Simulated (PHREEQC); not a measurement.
PHREEQC input (ion-association model, wateq4f.dat):

```
SOLUTION 1
  temp 85
  units mol/kgw
  pH 7 charge
  C(4) 0.00016
  K 0.00032
  Cl 0.0028
  Fe(2) 0.0014
END
```

Output (species under 1e-08 mol/kgw left out):

```
Initial solution 1.

-----------------------------Solution composition------------------------------

	Elements           Molality       Moles

	C(4)              1.600e-04   1.600e-04
	Cl                2.800e-03   2.800e-03
	Fe(2)             1.400e-03   1.400e-03
	K                 3.200e-04   3.200e-04

----------------------------Description of solution----------------------------

                                       pH  =   7.125      Charge balance
                                       pe  =   4.000
                        Activity of water  =   1.000
                 Ionic strength (mol/kgw)  =   4.139e-03
                       Mass of water (kg)  =   1.000e+00
                 Total alkalinity (eq/kg)  =   3.200e-04
                       Total CO2 (mol/kg)  =   1.600e-04
                       Temperature (°C)  =  85.00
                  Electrical balance (eq)  =   2.162e-15
 Percent error, 100*(Cat-|An|)/(Cat+|An|)  =   0.00
                               Iterations  =   7
                                  Total H  = 1.110127e+02
                                  Total O  = 5.550685e+01

----------------------------Distribution of species----------------------------

                                               Log       Log       Log    mole V
   Species          Molality    Activity  Molality  Activity     Gamma  cm³/mol

   OH-             4.370e-06   4.036e-06    -5.360    -5.394    -0.035     (0)
   H+              8.056e-08   7.499e-08    -7.094    -7.125    -0.031      0.00
   H2O             5.551e+01   9.999e-01     1.744    -0.000     0.000     18.60
C(4)          1.600e-04
   HCO3-           1.261e-04   1.168e-04    -3.899    -3.932    -0.033     (0)
   CO2             1.992e-05   1.993e-05    -4.701    -4.700     0.000     (0)
   FeHCO3+         1.131e-05   1.045e-05    -4.947    -4.981    -0.034     (0)
   FeCO3           2.483e-06   2.485e-06    -5.605    -5.605     0.000     (0)
   CO3-2           1.573e-07   1.158e-07    -6.803    -6.936    -0.133     (0)
Cl            2.800e-03
   Cl-             2.797e-03   2.583e-03    -2.553    -2.588    -0.034     (0)
   FeCl+           3.446e-06   3.190e-06    -5.463    -5.496    -0.034     (0)
Fe(2)         1.400e-03
   Fe+2            1.211e-03   8.947e-04    -2.917    -3.048    -0.132     (0)
   FeOH+           1.702e-04   1.576e-04    -3.769    -3.802    -0.034     (0)
   FeHCO3+         1.131e-05   1.045e-05    -4.947    -4.981    -0.034     (0)
   FeCl+           3.446e-06   3.190e-06    -5.463    -5.496    -0.034     (0)
   FeCO3           2.483e-06   2.485e-06    -5.605    -5.605     0.000     (0)
   Fe(OH)2         1.377e-06   1.378e-06    -5.861    -5.861     0.000     (0)
K             3.200e-04
   K+              3.200e-04   2.956e-04    -3.495    -3.529    -0.034     (0)

------------------------------Saturation indices-------------------------------

  Phase               SI** log IAP   log K(358 K,   1 atm)

  CO2(g)           -2.78     -4.70   -1.92  CO2
  H2(g)           -22.25    -25.62   -3.37  H2
  H2O(g)           -0.22     -0.00    0.22  H2O
  O2(g)           -21.92    -25.03   -3.11  O2
  Siderite          1.21     -9.98  -11.19  FeCO3
  Siderite(d)(3)    0.47     -9.98  -10.45  FeCO3

**For a gas, SI = log10(fugacity). Fugacity = pressure * phi / 1 atm.
  For ideal gases, phi = 1.
```

Precipitation was switched off in this run. The solution is supersaturated, for example in Siderite, so a real one may precipitate; this is no full list. Away from 25 °C the constants follow the database's enthalpies or fits; those with neither stay at their 25 °C values. Rows of some solids may be left out of the saturation table. The pe isn't typed and stays at its default of 4, so the indices of metals, sulfur and redox gases mean little. Solids whose constants lack an enthalpy keep their 25 °C log K in the table.
